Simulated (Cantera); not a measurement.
What does this Cantera script print?

```python
import numpy as np
import cantera as ct

gas_names = [...]  # 93 gases of nasa_gas.yaml made of C, H, N, Ti
cond_names = """
    C(gr) C6H6(L) C7H8(L) C8H18(L),n-octa Ti(a) Ti(b) Ti(L) TiC(s) TiC(L) TiN(s) TiN(L)
""".split()


# ... load() reads the species with a 1 bar reference pressure and builds the phases ...
atoms = {
    'Ti(NMe2)4': {'Ti': 1, 'C': 8, 'H': 24, 'N': 4},
    'H2': {'H': 2},
    'N2': {'N': 2},
}
top_T = {'C(gr)': 4500}  # K; cautious upper limits of use, not melting points


# ... equilibrate(T, P, feed) seeds the gas with the atoms and calls Mixture.equilibrate('TP', solver="vcs", rtol=1e-11, max_steps=5000) ...
results = []
feed = {'Ti(NMe2)4': 1, 'H2': 23, 'N2': 190}  # mol
T = 1775  # K
for P in [10, 37, 140, 520, 1900, 7200, 27000, 100000]:
    mix = equilibrate(T, P, feed)
    results.append((T, P, feed, dict(zip(mix.species_names, mix.species_moles))))
    x = sorted(zip(gas.X, gas.species_names), reverse=True)
    print(f"T = {T:g} K  P = {P:g} Pa  gas = {mix.phase_moles(0):.4g} mol")
    print("   x: " + "  ".join(f"{s} {v:.3e}" for v, s in x if v > 0.001))
    print("   condensed (mol): " + ("  ".join(f"{mix.phase(i).name} {mix.phase_moles(i):.4g}"
          for i in range(1, mix.n_phases) if mix.phase_moles(i) > 1e-12) or "none"))
```

Result:

```
T = 1775 K  P = 10 Pa  gas = 228.3 mol
   x: N2 8.401e-01  H2 1.468e-01  H 1.109e-02  HCN 1.905e-03
   condensed (mol): C(gr) 6.539  TiC(s) 1
T = 1775 K  P = 37 Pa  gas = 227.7 mol
   x: N2 8.424e-01  H2 1.498e-01  H 5.824e-03  HCN 1.927e-03
   condensed (mol): C(gr) 6.535  TiC(s) 1
T = 1775 K  P = 140 Pa  gas = 227.3 mol
   x: N2 8.435e-01  H2 1.514e-01  H 3.010e-03  HCN 1.939e-03
   condensed (mol): C(gr) 6.533  TiC(s) 1
T = 1775 K  P = 520 Pa  gas = 227.2 mol
   x: N2 8.441e-01  H2 1.523e-01  HCN 1.945e-03  H 1.566e-03
   condensed (mol): C(gr) 6.532  TiC(s) 1
T = 1775 K  P = 1900 Pa  gas = 227.1 mol
   x: N2 8.445e-01  H2 1.527e-01  HCN 1.948e-03
   condensed (mol): C(gr) 6.532  TiC(s) 1
T = 1775 K  P = 7200 Pa  gas = 227 mol
   x: N2 8.446e-01  H2 1.529e-01  HCN 1.950e-03
   condensed (mol): C(gr) 6.531  TiC(s) 1
T = 1775 K  P = 27000 Pa  gas = 227 mol
   x: N2 8.447e-01  H2 1.530e-01  HCN 1.951e-03
   condensed (mol): C(gr) 6.53  TiC(s) 1
T = 1775 K  P = 100000 Pa  gas = 226.5 mol
   x: N2 8.444e-01  H2 1.534e-01  HCN 1.953e-03
   condensed (mol): C(gr) 7.527  TiN(s) 1
```

These are equilibrium values from Cantera (NASA tables, ideal gas, pure condensed phases), not measurements of a reactor. The feed counts by its element totals alone. TiN, TiC: taken at fixed stoichiometry. Condensed phases not in the tables: solid solutions among these carbides, nitrides and lower oxides.
